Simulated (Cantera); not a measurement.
**Reactions in the system Cs-H-O**

Standard-state values (1 bar) from the NASA 1993 polynomials, evaluated with Cantera. Values are per mole of reaction as written; species without (g) are pure solids or liquids, kept so even where they would boil at 1 bar.

2 CsOH ⇌ 2 O(g) + H₂(g) + 2 Cs(g)

```csv
T (K),ΔH° (kJ),ΔS° (J/K),ΔG° (kJ),log10 K,condensed phases
550,1460.1,552.5,1156.2,-109.81,CsOH(s)
600,1448.3,532.4,1128.9,-98.28,CsOH(l)
650,1445.8,528.3,1102.4,-88.59,CsOH(l)
700,1443.3,524.6,1076.1,-80.30,CsOH(l)
750,1440.8,521.2,1049.9,-73.12,CsOH(l)
800,1438.3,517.9,1024.0,-66.86,CsOH(l)
850,1435.8,514.9,998.1,-61.34,CsOH(l)
900,1433.3,512.1,972.5,-56.44,CsOH(l)
950,1430.8,509.4,946.9,-52.06,CsOH(l)
1000,1428.3,506.8,921.5,-48.13,CsOH(l)
```

2 CsOH ⇌ H₂O₂(g) + 2 Cs

```
T (K)  ΔH° (kJ)  ΔS° (J/K)  ΔG° (kJ)  log10 K  condensed phases
-----  --------  ---------  --------  -------  ----------------
550       675.9      165.3     584.9   -55.55    CsOH(s), Cs(l)
600       664.1      145.2     577.0   -50.23    CsOH(l), Cs(l)
650       661.6      141.2     569.8   -45.79    CsOH(l), Cs(l)
700       659.2      137.6     562.9   -42.00    CsOH(l), Cs(l)
750       656.8      134.3     556.1   -38.73    CsOH(l), Cs(l)
800       654.5      131.3     549.4   -35.87    CsOH(l), Cs(l)
850       652.2      128.5     542.9   -33.36    CsOH(l), Cs(l)
900       649.9      126.0     536.6   -31.14    CsOH(l), Cs(l)
950       647.8      123.6     530.3   -29.16    CsOH(l), Cs(l)
1000      645.7      121.5     524.2   -27.38    CsOH(l), Cs(l)
```
